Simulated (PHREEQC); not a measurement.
Consider water at 25 °C with 11 mmol/kgw MgSO4. Closed to the air; pH follows from the charge balance.

Equilibrium calculation in PHREEQC: ion-association model, wateq4f.dat.

Task: Give the saturation index SI = log(IAP/K) of Brucite (Mg(OH)2), Epsomite (MgSO4:7H2O), before anything precipitates. Which could form?

Result: Brucite -5.49; Epsomite -2.66. All of them are undersaturated.
